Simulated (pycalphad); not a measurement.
Computed with pycalphad from the COST 507 light-alloy database (1999), at 1 atm. No gas phase is included, though pure Al would boil below 2777 °C. The database dates from 1999; later assessments differ in places, in temperatures and in the compounds included.

Molar enthalpy of Si-85.7Al-5.4C (at.%) in equilibrium (SER reference):

```
T (°C)  H (kJ/mol)                         phases
------  ----------  -----------------------------
2777        104.05                         LIQUID
2627         99.39                         LIQUID
2477         94.73                         LIQUID
2327         90.07                         LIQUID
2177         85.42                         LIQUID
2027         80.77                         LIQUID
1952         78.44                         LIQUID
1877         73.43                 LIQUID + AL4C3
1727         61.60                 LIQUID + AL4C3
1577         54.42                 LIQUID + AL4C3
1427         49.01                 LIQUID + AL4C3
1277         44.00       LIQUID + AL8SIC7 + AL4C3
1127         39.19               LIQUID + AL8SIC7
977          34.58               LIQUID + AL8SIC7
827          29.98               LIQUID + AL8SIC7
677          25.38     LIQUID + AL8SIC7 + AL4SIC4
527           9.57  FCC_A1 + AL4SIC4 + DIAMOND_A4
452           7.20  FCC_A1 + AL4SIC4 + DIAMOND_A4
377           4.88  FCC_A1 + AL8SIC7 + DIAMOND_A4
227           0.79  FCC_A1 + AL8SIC7 + DIAMOND_A4
```

Cooling from 1952 °C to 527 °C, across the freezing range, releases 68.9 kJ/mol, or 2620 J/g. The slope is 31 J/(mol K) in the liquid and 32 J/(mol K) just below the solidus, where it includes any heat of precipitation. Liquidus 1909 °C, solidus 577 °C. Changes were sought between steps of 75 K, so a narrower field can be missed.

Database names, with the compositions (at.%) that they take in these runs: AL4C3: Al 56 C 43 Si 0; AL8SIC7: Al 50 C 44 Si 6; AL4SIC4: Al 44 C 44 Si 11. FCC_A1 is fcc; DIAMOND_A4 is diamond (Si).
